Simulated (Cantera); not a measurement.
## Silicon carbide growth: SiF4 + CH4 + H2

Input: 1 mol SiF4, a varied amount of CH4, 70 mol H2, at 0.00190 bar.

Equilibrium computed with Cantera from the NASA thermochemical tables; the gas is ideal and each condensed phase is pure. Candidate condensed phases: C, C6H6, C7H8, C8H18, Si, SiC; 113 gas species. The tables' values for SiF2, SiF3 are old estimates. The numbers say what is thermodynamically allowed, not how fast it happens.

Map the stable condensed phases over T = 1227, 1302, 1377, 1452, 1527, 1602, 1677, 1752, 1827, 1902, 1977, 2052, 2127 °C and n(CH4) in mol = 0.017, 0.027, 0.042, 0.065, 0.1, 0.16, 0.24.


```
T in °C \ n(CH4) in mol
         0.017 0.027 0.042 0.065   0.1  0.16  0.24
   2127      A     A     A     A     A     A     A
   2052      A     A     A     A     A     A     A
   1977      A     A     A     A     A     A     A
   1902      A     A     A     A     A     A     A
   1827      A     A     A     A     A     A     A
   1752      A     A     A     B     B     B     B
   1677      B     B     B     B     B     B     B
   1602      B     B     B     B     B     B     B
   1527      B     B     B     B     B     B     B
   1452      B     B     B     B     B     B     B
   1377      B     B     B     B     B     B     B
   1302      B     B     B     B     B     B     B
   1227      B     B     B     B     B     B     C
```
A: gas only; B: SiC; C: C + SiC.
